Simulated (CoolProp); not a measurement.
A single-stage vapour-compression cycle with the fluid: evaporating at 209.15 K (dew point), condensing at 268.15 K (bubble point), superheat 0 K, subcooling 0 K, compressor efficiency 0.65, no pressure losses. The same conditions are run with several fluids, on thermodynamics alone (safety and materials aside).

Model: reference Helmholtz-energy equation of state of each fluid (ammonia: Gao 2020; CHF3 (R23): Penoncello 2003; C3F8 (R218): Lemmon 2006; dimethyl ether: Wu 2011; carbonyl sulfide: Lemmon 2006; hydrogen sulfide: Lemmon 2006), in CoolProp.

Task: Rank ammonia, CHF3 (R23), C3F8 (R218), dimethyl ether, carbonyl sulfide, hydrogen sulfide by cooling COP, highest first.

Result: dimethyl ether (1.86), carbonyl sulfide (1.81), hydrogen sulfide (1.76), ammonia (1.71), CHF3 (R23) (1.56), C3F8 (R218) (1.46)

```tsv
fluid	pressure ratio	discharge temperature (K)	refrigerating effect (kJ/kg)	volumetric capacity (kJ/m³)
ammonia	21.3	523.8	1190	196
CHF3 (R23)	8.38	347.2	140	1580
C3F8 (R218)	14.4	271.8	56.4	152
dimethyl ether	17.7	357.1	376	127
carbonyl sulfide	11.0	408.9	247	441
hydrogen sulfide	10.6	453.8	431	722
```
